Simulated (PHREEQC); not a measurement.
Part of a PHREEQC output (ion-association model, phreeqc.dat) (species under 1e-09 mol/kgw left out):

```
Initial solution 1.

-----------------------------Solution composition------------------------------

	Elements           Molality       Moles

	C(4)              1.616e-05   1.616e-05  Equilibrium with CO2(g)
	Cd                5.500e-03   5.500e-03
	Cl                1.100e-02   1.100e-02

----------------------------Description of solution----------------------------

                                       pH  =   5.566      Charge balance
                                       pe  =   4.000
    Specific Conductance (µS/cm,  25°C)  = 958
                        Density (g/cm³)  =   0.99794
                               Volume (L)  =   1.00308
                        Activity of water  =   1.000
                 Ionic strength (mol/kgw)  =   1.250e-02
                       Mass of water (kg)  =   1.000e+00
                 Total alkalinity (eq/kg)  =  -3.353e-16
                       Total CO2 (mol/kg)  =   1.616e-05
                       Temperature (°C)  =  25.00
                  Electrical balance (eq)  =  -2.815e-16
 Percent error, 100*(Cat-|An|)/(Cat+|An|)  =  -0.00
                               Iterations  =  21
                                  Total H  = 1.110124e+02
                                  Total O  = 5.550625e+01

----------------------------Distribution of species----------------------------

                                               Log       Log       Log    mole V
   Species          Molality    Activity  Molality  Activity     Gamma  cm³/mol

   H+              2.995e-06   2.714e-06    -5.524    -5.566    -0.043      0.00
   OH-             4.189e-09   3.729e-09    -8.378    -8.428    -0.051     -4.02
   H2O             5.551e+01   9.998e-01     1.744    -0.000     0.000     18.07
C(4)          1.616e-05
   CO2             1.351e-05   1.355e-05    -4.869    -4.868     0.001     34.43
   HCO3-           2.477e-06   2.220e-06    -5.606    -5.654    -0.048     24.79
   CdHCO3+         1.761e-07   1.571e-07    -6.754    -6.804    -0.049     (0)
Cd            5.500e-03
   Cd+2            3.528e-03   2.239e-03    -2.453    -2.650    -0.198    -18.51
   CdCl+           1.915e-03   1.709e-03    -2.718    -2.767    -0.049      5.98
   CdCl2           5.678e-05   5.694e-05    -4.246    -4.245     0.001     23.14
   CdCl3-          3.217e-07   2.872e-07    -6.492    -6.542    -0.049     69.39
   CdOHCl          2.593e-07   2.600e-07    -6.586    -6.585     0.001     (0)
   CdHCO3+         1.761e-07   1.571e-07    -6.754    -6.804    -0.049     (0)
   CdOH+           7.685e-08   6.860e-08    -7.114    -7.164    -0.049     (0)
   Cd2OH+3         2.093e-09   7.521e-10    -8.679    -9.124    -0.444     (0)
Cl            1.100e-02
   Cl-             8.971e-03   7.993e-03    -2.047    -2.097    -0.050     18.15
   CdCl+           1.915e-03   1.709e-03    -2.718    -2.767    -0.049      5.98
   CdCl2           5.678e-05   5.694e-05    -4.246    -4.245     0.001     23.14
   CdCl3-          3.217e-07   2.872e-07    -6.492    -6.542    -0.049     69.39
   CdOHCl          2.593e-07   2.600e-07    -6.586    -6.585     0.001     (0)

------------------------------Saturation indices-------------------------------

  Phase               SI** log IAP   log K(298 K,   1 atm)

  Cd(OH)2          -5.17      8.48   13.65  Cd(OH)2
  CO2(g)           -3.40     -4.87   -1.47  CO2	 Pressure   0.0 atm, phi 1.000
  H2(g)           -19.18    -22.28   -3.10  H2
  H2O(g)           -1.50     -0.00    1.50  H2O
  O2(g)           -44.92    -47.81   -2.89  O2
  Otavite          -0.97    -13.07  -12.10  CdCO3

**For a gas, SI = log10(fugacity). Fugacity = pressure * phi / 1 atm.
  For ideal gases, phi = 1.
```

What share of the Cd does its main species hold, and what mean charge does dissolved Cd carry?

Cd+2 holds 64 % of the Cd; over all its species the charge per Cd is 1.63.

No solid was allowed to form. Species that the database lacks are ignored. Rows of some solids may be left out of the saturation table. The pe isn't typed and stays at its default of 4, so the indices of metals, sulfur and redox gases mean little. The printed conductance leaves out ions that have no diffusion coefficient in the database.
